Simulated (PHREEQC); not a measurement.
Model water analysis in mg/kgw, 20 °C, pH 3.25, pe 12.6:

```
constituent              mg/kgw
-----------------------  ------
Na                          609
K                           205
Ca                          174
Mg                          371
Cl                          131
S(6) as SO4                4500
Mn(2)                      1.93
Fe(3)                       583
O(0) (dissolved oxygen)    8.32
Sr                         3.33
Pb                         8.67
```

Cl is adjusted to close the charge balance.
Valence states are taken as typed.

All values are PHREEQC results (ion-association model, wateq4f.dat), not measurements.

```
quantity                    before    after
-------------------------  -------  -------
ionic strength (mol/kgw)     0.109    0.144
SO4-2 (mol/kgw)             0.0273   0.0246
Na+ (mol/kgw)               0.0253   0.0255
Mg+2 (mol/kgw)             0.00848   0.0190
MgSO4 (mol/kgw)            0.00677   0.0115
FeSO4+ (mol/kgw)           0.00614  0.00539
SI of Gypsum (CaSO4:2H2O)    -0.43    -0.51
SI of Celestite (SrSO4)      -0.44    -0.51
```

Task: Name the change that produced these shifts.
A. Mg from 371 to 742 mg/kgw
B. all concentrations times 2 at the same typed pH
C. Fe(3) from 583 to 1750 mg/kgw

Result: A, Mg from 371 to 742 mg/kgw

No solid was allowed to form. Some of these states are supersaturated (in Jarosite-K, Jarosite-Na, for instance).
